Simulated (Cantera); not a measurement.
An isothermal, constant-pressure homogeneous reactor starts with C2H6 : O2 : N2 = 0.0022 : 0.0023 : 1 (molar parts), equivalence ratio 3.3, at 1375 K and 7.99 atm. Integrator tolerance rtol = 1e-08.

Model: GRI-Mech 3.0 (53 species, 325 reactions), integrated in Cantera.

**Question.** What does this change do: temperature 1375 to 1223 K?

**Answer.** 
| quantity | before | after |
|---|---|---|
| x(C2H6) at 50.0 s | 4.91e-8 (gas-phase equilibrium <1e-12) | 1.97e-7 (gas-phase equilibrium <1e-12) |
| x(O2) at 50.0 s | <1e-12 (gas-phase equilibrium <1e-12) | <1e-12 (gas-phase equilibrium <1e-12) |
| x(H2) at 50.0 s | 0.00347 (gas-phase equilibrium 0.00638) | 0.00290 (gas-phase equilibrium 0.00639) |
| x(CO) at 50.0 s | 0.00201 (gas-phase equilibrium 0.00430) | 0.00229 (gas-phase equilibrium 0.00429) |
| x(C2H4) at 50.0 s | 2.38e-5 (gas-phase equilibrium <1e-12) | 0.000108 (gas-phase equilibrium <1e-12) |

**Question.** What does this change do: 0.0038 parts H2 added?

**Answer.** 
```
quantity                                            before                                    after
-----------------  ---------------------------------------  ---------------------------------------
x(C2H6) at 50.0 s   4.91e-8 (gas-phase equilibrium <1e-12)   8.02e-8 (gas-phase equilibrium <1e-12)
x(O2) at 50.0 s      <1e-12 (gas-phase equilibrium <1e-12)    <1e-12 (gas-phase equilibrium <1e-12)
x(H2) at 50.0 s    0.00347 (gas-phase equilibrium 0.00638)   0.00630 (gas-phase equilibrium 0.0101)
x(CO) at 50.0 s    0.00201 (gas-phase equilibrium 0.00430)  0.00190 (gas-phase equilibrium 0.00430)
x(C2H4) at 50.0 s   2.38e-5 (gas-phase equilibrium <1e-12)   4.32e-5 (gas-phase equilibrium <1e-12)
```
